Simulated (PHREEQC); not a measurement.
Metal-bearing waste water: speciation

Solution (25 °C): 0.23 mol/kgw MnSO4 and 0.035 mol/kgw ZnCl2. Closed to the air; pH follows from the charge balance.

The numbers come from PHREEQC with the ion-association model, wateq4f.dat.

**Question.** Give the saturation index SI = log(IAP/K) of Zn(OH)2-a (Zn(OH)2), Zn4(OH)6SO4 (Zn4(OH)6SO4), before anything precipitates. Which could form?

**Answer.** Zn(OH)2-a -3.30; Zn4(OH)6SO4 -5.15. All of them are undersaturated. (pH 5.83.)
